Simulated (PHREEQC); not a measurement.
0.62 g of hydrous ferric oxide (600 m²/g; 0.2 weak and 0.005 strong sites per Fe, Dzombak-Morel constants, diffuse double layer) in 1 kg of water with 0.005 mol/kgw of an inert sodium salt and 0.0027 mol Ag2SO4, 0.0022 mol NiCl2 and 0.0015 mol BaCl2, at 25 °C; the pH is set by adding NaOH or the inert anion's acid. Oxygen is held at 0.21 atm. No CO2 enters from the air. Precipitation was switched off in this run.

Base run: PHREEQC, ion-association model, wateq4f.dat. Each further column changes one thing. The table gives Ni sorbed (%).

```json
[
 {"pH": "4", "base": "0.0", "no electrostatic term (-no_edl)": "0.0", "background salt from 0.005 to 0.0005 mol/kgw": "0.0", "oxide from 0.62 to 3.1 g/kgw": "0.1", "0.0054 mol/kgw MgCl2 added": "0.0"},
 {"pH": "5", "base": "0.9", "no electrostatic term (-no_edl)": "0.8", "background salt from 0.005 to 0.0005 mol/kgw": "0.9", "oxide from 0.62 to 3.1 g/kgw": "4.2", "0.0054 mol/kgw MgCl2 added": "0.9"},
 {"pH": "6", "base": "6.1", "no electrostatic term (-no_edl)": "10.1", "background salt from 0.005 to 0.0005 mol/kgw": "6.3", "oxide from 0.62 to 3.1 g/kgw": "26.0", "0.0054 mol/kgw MgCl2 added": "5.7"},
 {"pH": "6.5", "base": "19.2", "no electrostatic term (-no_edl)": "34.0", "background salt from 0.005 to 0.0005 mol/kgw": "19.6", "oxide from 0.62 to 3.1 g/kgw": "62.4", "0.0054 mol/kgw MgCl2 added": "18.0"},
 {"pH": "7.5", "base": "36.9", "no electrostatic term (-no_edl)": "62.3", "background salt from 0.005 to 0.0005 mol/kgw": "36.9", "oxide from 0.62 to 3.1 g/kgw": "96.3", "0.0054 mol/kgw MgCl2 added": "36.2"},
 {"pH": "8.5", "base": "37.8", "no electrostatic term (-no_edl)": "64.4", "background salt from 0.005 to 0.0005 mol/kgw": "37.7", "oxide from 0.62 to 3.1 g/kgw": "99.6", "0.0054 mol/kgw MgCl2 added": "38.0"},
 {"pH": "9.5", "base": "34.6", "no electrostatic term (-no_edl)": "64.3", "background salt from 0.005 to 0.0005 mol/kgw": "34.2", "oxide from 0.62 to 3.1 g/kgw": "99.9", "0.0054 mol/kgw MgCl2 added": "35.3"},
 {"pH": "10", "base": "31.3", "no electrostatic term (-no_edl)": "62.7", "background salt from 0.005 to 0.0005 mol/kgw": "31.0", "oxide from 0.62 to 3.1 g/kgw": "99.7", "0.0054 mol/kgw MgCl2 added": "29.7"},
 {"pH": "11", "base": "16.4", "no electrostatic term (-no_edl)": "22.4", "background salt from 0.005 to 0.0005 mol/kgw": "16.4", "oxide from 0.62 to 3.1 g/kgw": "86.1", "0.0054 mol/kgw MgCl2 added": "2.1"},
 {"pH": "12", "base": "0.6", "no electrostatic term (-no_edl)": "0.1", "background salt from 0.005 to 0.0005 mol/kgw": "0.6", "oxide from 0.62 to 3.1 g/kgw": "15.4", "0.0054 mol/kgw MgCl2 added": "0.0"}
]
```

In at least one series the solution becomes supersaturated in solids that the run did not let form, among them Barite, Ni(OH)2, Ni4(OH)6SO4, Cerargyrite, Ag2O.
